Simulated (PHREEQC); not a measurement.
0.057 g of hydrous ferric oxide (600 m²/g; 0.2 weak and 0.005 strong sites per Fe, Dzombak-Morel constants, diffuse double layer) in 1 kg of water with 0.3 mol/kgw of an inert sodium salt and 0.00027 mmol/kgw PbCl2 and 0.28 mmol/kgw ZnCl2, at 25 °C; the pH is set by adding NaOH or the inert anion's acid. Oxygen is held at 0.21 atm. CO2 from the air is kept out. No solid was allowed to form.

Base run: PHREEQC, ion-association model, wateq4f.dat. Each further column changes one thing. The table gives Pb sorbed (%).

```json
[
 {"pH": "3", "base": "0.2", "no electrostatic term (-no_edl)": "0.2", "background salt from 0.3 to 0.03 mol/kgw": "0.4", "oxide from 0.057 to 0.29 g/kgw": "1.1", "0.00026 mol/kgw CdCl2 added": "0.2"},
 {"pH": "4", "base": "16.4", "no electrostatic term (-no_edl)": "17.2", "background salt from 0.3 to 0.03 mol/kgw": "21.3", "oxide from 0.057 to 0.29 g/kgw": "50.0", "0.00026 mol/kgw CdCl2 added": "16.3"},
 {"pH": "5", "base": "91.6", "no electrostatic term (-no_edl)": "93.3", "background salt from 0.3 to 0.03 mol/kgw": "92.0", "oxide from 0.057 to 0.29 g/kgw": "98.4", "0.00026 mol/kgw CdCl2 added": "91.1"},
 {"pH": "5.5", "base": "97.1", "no electrostatic term (-no_edl)": "97.5", "background salt from 0.3 to 0.03 mol/kgw": "97.0", "oxide from 0.057 to 0.29 g/kgw": "99.5", "0.00026 mol/kgw CdCl2 added": "96.6"},
 {"pH": "6.5", "base": "98.3", "no electrostatic term (-no_edl)": "98.7", "background salt from 0.3 to 0.03 mol/kgw": "98.2", "oxide from 0.057 to 0.29 g/kgw": "99.7", "0.00026 mol/kgw CdCl2 added": "97.9"},
 {"pH": "7.5", "base": "99.0", "no electrostatic term (-no_edl)": "99.5", "background salt from 0.3 to 0.03 mol/kgw": "98.7", "oxide from 0.057 to 0.29 g/kgw": "99.9", "0.00026 mol/kgw CdCl2 added": "98.7"},
 {"pH": "8.5", "base": "98.3", "no electrostatic term (-no_edl)": "99.1", "background salt from 0.3 to 0.03 mol/kgw": "97.8", "oxide from 0.057 to 0.29 g/kgw": "100.0", "0.00026 mol/kgw CdCl2 added": "97.7"},
 {"pH": "9", "base": "98.4", "no electrostatic term (-no_edl)": "99.1", "background salt from 0.3 to 0.03 mol/kgw": "98.4", "oxide from 0.057 to 0.29 g/kgw": "100.0", "0.00026 mol/kgw CdCl2 added": "96.9"},
 {"pH": "10", "base": "99.3", "no electrostatic term (-no_edl)": "99.4", "background salt from 0.3 to 0.03 mol/kgw": "99.3", "oxide from 0.057 to 0.29 g/kgw": "100.0", "0.00026 mol/kgw CdCl2 added": "80.6"},
 {"pH": "11", "base": "98.5", "no electrostatic term (-no_edl)": "96.9", "background salt from 0.3 to 0.03 mol/kgw": "98.9", "oxide from 0.057 to 0.29 g/kgw": "99.9", "0.00026 mol/kgw CdCl2 added": "15.8"}
]
```

In at least one series the solution becomes supersaturated in solids that the run did not let form, among them Zn(OH)2-e, Zn5(OH)8Cl2. The oxide is taken as insoluble; below pH 4 it would dissolve.
